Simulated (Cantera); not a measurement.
Input: 1 mol c-C4F8, 0.45 mol F2, 0.49 mol H2, held at 1923 K and 0.133 bar.

Cantera equilibrium calculation (NASA polynomials, part measured and part estimated; ideal gas, pure solids and liquids). Candidate condensed phases: C, C6H6, C7H8, C8H18; 95 gas species. The feed counts by its element totals alone. Gases not in the tables: C2F6 and larger saturated fluorocarbons. Kinetics and transport are ignored.

Base state: CF4 0.655, HF 0.328, CF2 0.0127, F 0.00215, CF3 0.00203 (mole fractions); condensed: C(graphite).

Problem. What changes in the equilibrium state with this change: c-C4F8 replaced by CH3F?

Solution. 
| species | before | after |
|---|---|---|
| HF | 0.328 | 0.646 |
| H2 | 1.37e-8 | 0.353 |
| H | 3.02e-7 | 0.00153 |
| CF4 | 0.655 | <1e-9 |
| CF2 | 0.0127 | 1.92e-9 |
| CF3 | 0.00203 | <1e-9 |
| C2H2 (acetylene) | <1e-9 | 0.000159 |
| C(graphite), mol | 2.00 | 0.999 |

Problem. What changes in the equilibrium state with this change: c-C4F8 replaced by CHF3?

Solution. 
| species | before | after |
|---|---|---|
| HF | 0.328 | 0.801 |
| CF4 | 0.655 | 0.190 |
| CF2 | 0.0127 | 0.00685 |
| CF3 | 0.00203 | 0.000804 |
| F | 0.00215 | 0.00158 |
| CHF3 | 9.26e-6 | 1.22e-5 |
| C(graphite), mol | 2.00 | 0.512 |
